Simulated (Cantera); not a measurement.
A Cantera script and what it prints.

```python
import numpy as np
import cantera as ct

gas_names = [...]  # 118 gases of nasa_gas.yaml made of C, Cl, F, H
cond_names = """
    C(gr) C6H6(L) C7H8(L) C8H18(L),n-octa
""".split()


# ... load() reads the species with a 1 bar reference pressure and builds the phases ...
atoms = {
    'CF4': {'C': 1, 'F': 4},
    'HCl': {'H': 1, 'CL': 1},
}
top_T = {'C(gr)': 4500}  # K; cautious upper limits of use, not melting points


# ... equilibrate(T, P, feed) seeds the gas with the atoms and calls Mixture.equilibrate('TP', solver="vcs", rtol=1e-11, max_steps=5000) ...
results = []
feed = {'CF4': 1, 'HCl': 0.7}  # mol
P = 10000  # Pa
for T in [1100, 1250, 1400, 1550, 1700, 1850, 2000, 2150, 2300, 2450, 2600, 2750, 2900]:
    mix = equilibrate(T, P, feed)
    results.append((T, P, feed, dict(zip(mix.species_names, mix.species_moles))))
    x = sorted(zip(gas.X, gas.species_names), reverse=True)
    print(f"T = {T:g} K  P = {P:g} Pa  gas = {mix.phase_moles(0):.4g} mol")
    print("   x: " + "  ".join(f"{s} {v:.3e}" for v, s in x if v > 1e-06))
    print("   condensed (mol): " + ("  ".join(f"{mix.phase(i).name} {mix.phase_moles(i):.4g}"
          for i in range(1, mix.n_phases) if mix.phase_moles(i) > 1e-12) or "none"))
```

Output:

```
T = 1100 K  P = 10000 Pa  gas = 1.783 mol
   x: CF4 4.974e-01  HF 2.018e-01  HCL 1.907e-01  CL2 9.112e-02  CCLF3 1.677e-02  CL 1.446e-03  CCL2F2 6.434e-04  CCL3F 2.263e-05  CCL4 2.147e-06
   condensed (mol): C(gr) 0.08189
T = 1250 K  P = 10000 Pa  gas = 1.814 mol
   x: CF4 4.756e-01  HF 2.520e-01  HCL 1.340e-01  CL2 1.129e-01  CCLF3 1.671e-02  CL 8.291e-03  CCL2F2 5.797e-04  CCL3F 1.698e-05  CLF 1.918e-06  CHF3 1.215e-06  CF2 1.041e-06  CCL4 1.039e-06
   condensed (mol): C(gr) 0.1061
T = 1400 K  P = 10000 Pa  gas = 1.853 mol
   x: CF4 4.560e-01  HF 2.858e-01  CL2 1.191e-01  HCL 9.182e-02  CL 3.102e-02  CCLF3 1.570e-02  CCL2F2 4.775e-04  CF2 1.839e-05  CLF 1.282e-05  CCL3F 1.148e-05  CF3 8.438e-06  CHF3 2.100e-06  F 1.488e-06
   condensed (mol): C(gr) 0.1247
T = 1550 K  P = 10000 Pa  gas = 1.919 mol
   x: CF4 4.345e-01  HF 3.048e-01  CL2 1.040e-01  CL 8.252e-02  HCL 6.006e-02  CCLF3 1.354e-02  CCL2F2 3.408e-04  CF2 1.834e-04  CLF 5.401e-05  CF3 5.365e-05  F 2.042e-05  CCL3F 6.434e-06  CHF3 3.131e-06  C2CL2 1.664e-06
   condensed (mol): C(gr) 0.1392
T = 1700 K  P = 10000 Pa  gas = 2.015 mol
   x: CF4 4.097e-01  HF 3.115e-01  CL 1.607e-01  CL2 6.998e-02  HCL 3.589e-02  CCLF3 1.027e-02  CF2 1.198e-03  CF3 2.417e-04  CCL2F2 1.932e-04  F 1.760e-04  CLF 1.523e-04  C2CL2 4.813e-06  CHF3 4.189e-06  CCL3F 2.609e-06
   condensed (mol): C(gr) 0.1504
T = 1850 K  P = 10000 Pa  gas = 2.118 mol
   x: CF4 3.854e-01  HF 3.114e-01  CL 2.345e-01  CL2 3.484e-02  HCL 1.916e-02  CCLF3 6.734e-03  CF2 5.698e-03  F 1.067e-03  CF3 8.427e-04  CLF 3.011e-04  CCL2F2 8.303e-05  C2CL2 8.112e-06  CHF3 5.230e-06  CF 2.217e-06
   condensed (mol): C(gr) 0.1554
T = 2000 K  P = 10000 Pa  gas = 2.204 mol
   x: CF4 3.599e-01  HF 3.080e-01  CL 2.756e-01  CF2 2.115e-02  CL2 1.395e-02  HCL 9.524e-03  F 4.921e-03  CCLF3 3.960e-03  CF3 2.399e-03  CLF 4.552e-04  CCL2F2 2.917e-05  CF 2.284e-05  C2CL2 9.143e-06  CHF3 6.212e-06  C2F4 2.151e-06
   condensed (mol): C(gr) 0.1458
T = 2150 K  P = 10000 Pa  gas = 2.308 mol
   x: CF4 3.167e-01  HF 2.986e-01  CL 2.855e-01  CF2 6.283e-02  F 1.803e-02  CF3 5.589e-03  CL2 5.147e-03  HCL 4.685e-03  CCLF3 2.145e-03  CLF 5.743e-04  CF 1.662e-04  CCL2F2 9.299e-06  C2CL2 8.194e-06  CHF3 6.823e-06  C2F4 6.037e-06  H 2.135e-06  C2F2 1.231e-06
   condensed (mol): C(gr) 0.1057
T = 2300 K  P = 10000 Pa  gas = 2.505 mol
   x: HF 2.771e-01  CL 2.717e-01  CF4 2.345e-01  CF2 1.467e-01  F 5.319e-02  CF3 1.010e-02  HCL 2.332e-03  CL2 1.837e-03  CCLF3 1.008e-03  CF 8.865e-04  CLF 6.175e-04  C2F4 1.225e-05  CHF3 6.432e-06  C2CL2 6.318e-06  C2F2 6.203e-06  H 5.789e-06  CCL2F2 2.665e-06
   condensed (mol): C(gr) 0.01479
T = 2450 K  P = 10000 Pa  gas = 2.839 mol
   x: HF 2.456e-01  CL 2.433e-01  CF2 1.920e-01  F 1.565e-01  CF4 1.458e-01  CF3 1.203e-02  CF 2.107e-03  HCL 9.840e-04  CLF 6.991e-04  CL2 6.496e-04  CCLF3 3.451e-04  H 1.159e-05  C2F4 8.892e-06  C2F2 7.708e-06  CHF3 3.618e-06  F2 1.759e-06  C2CL2 1.020e-06
   condensed (mol): none
T = 2600 K  P = 10000 Pa  gas = 3.371 mol
   x: F 2.890e-01  CF2 2.341e-01  HF 2.070e-01  CL 2.060e-01  CF4 4.661e-02  CF3 9.615e-03  CF 6.130e-03  HCL 5.654e-04  CLF 5.172e-04  CL2 2.256e-04  CCLF3 8.556e-05  H 2.833e-05  C2F2 1.716e-05  C2F4 6.224e-06  F2 3.704e-06  C 3.017e-06  C3 2.505e-06  CHF3 1.969e-06
   condensed (mol): none
T = 2750 K  P = 10000 Pa  gas = 3.701 mol
   x: F 3.524e-01  CF2 2.386e-01  HF 1.885e-01  CL 1.881e-01  CF 1.920e-02  CF4 7.206e-03  CF3 4.753e-03  HCL 5.485e-04  CLF 2.953e-04  CL2 9.846e-05  C3 9.746e-05  H 9.453e-05  C2F2 5.141e-05  C 3.144e-05  CCLF3 1.581e-05  C2 1.131e-05  F2 3.582e-06  C2F4 3.321e-06  CCL 2.911e-06  C2CL2 1.411e-06  C2HF 1.307e-06  CHF3 1.041e-06
   condensed (mol): none
T = 2900 K  P = 10000 Pa  gas = 3.964 mol
   x: F 4.233e-01  CF2 1.802e-01  HF 1.758e-01  CL 1.758e-01  CF 3.949e-02  CF3 1.889e-03  C3 1.034e-03  CF4 1.017e-03  HCL 5.464e-04  H 2.815e-04  C 1.894e-04  CLF 1.820e-04  C2 1.030e-04  C2F2 7.539e-05  CL2 4.812e-05  C5 1.383e-05  CCL 7.421e-06  C2HF 4.300e-06  F2 3.509e-06  CCLF3 2.642e-06  C4 2.602e-06  C2H 1.921e-06  C2CL2 1.590e-06  C2F4 1.049e-06
   condensed (mol): C(gr) 0.1027
```

Method: chemical equilibrium by Gibbs-energy minimisation in Cantera with the NASA 1993 tables (ideal gas, pure condensed phases). The tables' values for C2F4 are old estimates; treat these amounts as uncertain. Gases not in the tables: C2F6 and larger saturated fluorocarbons.
